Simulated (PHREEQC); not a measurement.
PHREEQC input (ion-association model, phreeqc.dat):

```
SOLUTION 1
  temp 25
  units mol/kgw
  pH 7 charge
  K 0.14
  C(4) 0.0048
END
```

Output (species under 1e-10 mol/kgw left out):

```
Initial solution 1.

-----------------------------Solution composition------------------------------

	Elements           Molality       Moles

	C(4)              4.800e-03   4.800e-03
	K                 1.400e-01   1.400e-01

----------------------------Description of solution----------------------------

                                       pH  =  12.977      Charge balance
                                       pe  =   4.000
    Specific Conductance (µS/cm,  25°C)  = 29729
                        Density (g/cm³)  =   1.00419
                               Volume (L)  =   1.00378
                        Activity of water  =   0.995
                 Ionic strength (mol/kgw)  =   1.448e-01
                       Mass of water (kg)  =   1.000e+00
                 Total alkalinity (eq/kg)  =   1.400e-01
                       Total CO2 (mol/kg)  =   4.800e-03
                       Temperature (°C)  =  25.00
                  Electrical balance (eq)  =  -6.356e-15
 Percent error, 100*(Cat-|An|)/(Cat+|An|)  =  -0.00
                               Iterations  =  10
                                  Total H  = 1.111428e+02
                                  Total O  = 5.565102e+01

----------------------------Distribution of species----------------------------

                                               Log       Log       Log    mole V
   Species          Molality    Activity  Molality  Activity     Gamma  cm³/mol

   OH-             1.304e-01   9.556e-02    -0.885    -1.020    -0.135     -3.62
   H2O             5.551e+01   9.953e-01     1.744    -0.002     0.000     18.07
C(4)          4.800e-03
   CO3-2           4.795e-03   1.649e-03    -2.319    -2.783    -0.463     -3.89
   HCO3-           4.842e-06   3.708e-06    -5.315    -5.431    -0.116     25.34
K             1.400e-01
   K+              1.400e-01   1.031e-01    -0.854    -0.987    -0.133      9.29

------------------------------Saturation indices-------------------------------

  Phase               SI** log IAP   log K(298 K,   1 atm)

  CO2(g)          -10.59    -12.05   -1.47  CO2
  H2(g)           -34.00    -37.10   -3.10  H2
  H2O(g)           -1.50     -0.00    1.50  H2O
  O2(g)           -15.28    -18.18   -2.89  O2

**For a gas, SI = log10(fugacity). Fugacity = pressure * phi / 1 atm.
  For ideal gases, phi = 1.
```

No solid was allowed to form. Rows of some solids may be left out of the saturation table. The pe isn't typed and stays at its default of 4, so the indices of metals, sulfur and redox gases mean little.
